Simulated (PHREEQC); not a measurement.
Model water analysis in mg/kgw, 30 °C, pH 6.97:

```json
[
 {"constituent": "Na", "mg/kgw": "1950"},
 {"constituent": "K", "mg/kgw": "32.4"},
 {"constituent": "Ca", "mg/kgw": "273"},
 {"constituent": "Mg", "mg/kgw": "820"},
 {"constituent": "Cl", "mg/kgw": "4270"},
 {"constituent": "S(6) as SO4", "mg/kgw": "2020"},
 {"constituent": "Alkalinity as HCO3", "mg/kgw": "3.87"},
 {"constituent": "B", "mg/kgw": "0.402"},
 {"constituent": "Ba", "mg/kgw": "2.75"},
 {"constituent": "Si as SiO2", "mg/kgw": "3.9"},
 {"constituent": "Sr", "mg/kgw": "79.5"}
]
```

Valence states are taken as typed.

Model: Pitzer model, pitzer.dat, run in PHREEQC.

| quantity | before | after |
|---|---|---|
| ionic strength (mol/kgw) | 0.228 | 0.228 |
| HCO3- (mol/kgw) | 6.20e-5 | 6.35e-5 |
| CO2 (mol/kgw) | 9.62e-6 | 3.12e-5 |
| MgOH+ (mol/kgw) | 2.55e-7 | 8.07e-8 |
| MgCO3 (mol/kgw) | 1.82e-7 | 5.89e-8 |
| H3SiO4- (mol/kgw) | 1.77e-7 | 5.59e-8 |
| SI of Gypsum (CaSO4:2H2O) | -0.59 | -0.59 |
| SI of Celestite (SrSO4) | +0.63 | +0.63 |

Q: What was changed between the two runs?
(A) pH from 6.97 to 6.47 at the same alkalinity
(B) pH from 6.97 to 5.97 at the same alkalinity
(C) B from 0.402 to 1.21 mg/kgw

A: A, pH from 6.97 to 6.47 at the same alkalinity

This is a speciation only: nothing precipitates in the calculation. Some of these states are supersaturated (in Barite, Celestite, for instance).
